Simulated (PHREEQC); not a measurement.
PHREEQC input (ion-association model, wateq4f.dat):

```
SOLUTION 1
  temp 25
  units mol/kgw
  pH 7 charge
  Cl 0.136
  Zn 0.068
  Na 0.00026
END
```

Output:

```
Initial solution 1.

-----------------------------Solution composition------------------------------

	Elements           Molality       Moles

	Cl                1.360e-01   1.360e-01
	Na                2.600e-04   2.600e-04
	Zn                6.800e-02   6.800e-02

----------------------------Description of solution----------------------------

                                       pH  =   6.466      Charge balance
                                       pe  =   4.000
                        Activity of water  =   0.997
                 Ionic strength (mol/kgw)  =   1.883e-01
                       Mass of water (kg)  =   1.000e+00
                 Total alkalinity (eq/kg)  =   2.600e-04
                       Temperature (°C)  =  25.00
                  Electrical balance (eq)  =   1.527e-15
 Percent error, 100*(Cat-|An|)/(Cat+|An|)  =   0.00
                               Iterations  =   5
                                  Total H  = 1.110127e+02
                                  Total O  = 5.550648e+01

----------------------------Distribution of species----------------------------

                                               Log       Log       Log    mole V
   Species          Molality    Activity  Molality  Activity     Gamma  cm³/mol

   H+              4.272e-07   3.417e-07    -6.369    -6.466    -0.097      0.00
   OH-             4.102e-08   2.920e-08    -7.387    -7.535    -0.148     (0)
   H2O             5.551e+01   9.967e-01     1.744    -0.001     0.000     18.07
Cl            1.360e-01
   Cl-             1.278e-01   9.158e-02    -0.893    -1.038    -0.145     (0)
   ZnCl+           6.859e-03   4.958e-03    -2.164    -2.305    -0.141     (0)
   ZnCl2           4.553e-04   4.755e-04    -3.342    -3.323     0.019     (0)
   ZnOHCl          1.704e-04   1.779e-04    -3.769    -3.750     0.019     (0)
   ZnCl3-          6.759e-05   4.886e-05    -4.170    -4.311    -0.141     (0)
   ZnCl4-2         7.372e-06   2.243e-06    -5.132    -5.649    -0.517     (0)
H(0)          1.583e-24
   H2              7.916e-25   8.267e-25   -24.101   -24.083     0.019     (0)
Na            2.600e-04
   Na+             2.600e-04   1.942e-04    -3.585    -3.712    -0.127     (0)
O(0)          0.000e+00
   O2              0.000e+00   0.000e+00   -44.236   -44.218     0.019     (0)
Zn            6.800e-02
   Zn+2            6.035e-02   2.012e-02    -1.219    -1.696    -0.477     (0)
   ZnCl+           6.859e-03   4.958e-03    -2.164    -2.305    -0.141     (0)
   ZnCl2           4.553e-04   4.755e-04    -3.342    -3.323     0.019     (0)
   ZnOHCl          1.704e-04   1.779e-04    -3.769    -3.750     0.019     (0)
   ZnOH+           8.589e-05   6.433e-05    -4.066    -4.192    -0.126     (0)
   ZnCl3-          6.759e-05   4.886e-05    -4.170    -4.311    -0.141     (0)
   ZnCl4-2         7.372e-06   2.243e-06    -5.132    -5.649    -0.517     (0)
   Zn(OH)2         2.063e-06   2.154e-06    -5.686    -5.667     0.019     (0)
   Zn(OH)3-        2.653e-11   1.987e-11   -10.576   -10.702    -0.126     (0)
   Zn(OH)4-2       2.918e-17   9.184e-18   -16.535   -17.037    -0.502     (0)

------------------------------Saturation indices-------------------------------

  Phase               SI** log IAP   log K(298 K,   1 atm)

  H2(g)           -20.93    -24.08   -3.15  H2
  H2O(g)           -1.51     -0.00    1.51  H2O
  Halite           -6.33     -4.75    1.58  NaCl
  O2(g)           -41.33    -44.22   -2.89  O2
  Zincite(c)        0.09     11.23   11.14  ZnO
  Zn(OH)2-a        -1.22     11.23   12.45  Zn(OH)2
  Zn(OH)2-b        -0.52     11.23   11.75  Zn(OH)2
  Zn(OH)2-c        -0.97     11.23   12.20  Zn(OH)2
  Zn(OH)2-e        -0.27     11.23   11.50  Zn(OH)2
  Zn(OH)2-g        -0.48     11.23   11.71  Zn(OH)2
  Zn2(OH)3Cl       -0.24     14.96   15.20  Zn2(OH)3Cl
  Zn5(OH)8Cl2       2.66     41.16   38.50  Zn5(OH)8Cl2
  ZnCl2           -10.80     -3.77    7.03  ZnCl2
  ZnMetal         -35.45     -9.70   25.76  Zn
  ZnO(a)           -0.08     11.23   11.31  ZnO

**For a gas, SI = log10(fugacity). Fugacity = pressure * phi / 1 atm.
  For ideal gases, phi = 1.
```

No solid was allowed to form. Examples of supersaturated solids here: Zn5(OH)8Cl2, Zincite(c) (slow to form). Others may be too. Rows of some solids may be left out of the saturation table. The pe isn't typed and stays at its default of 4, so the indices of metals, sulfur and redox gases mean little.
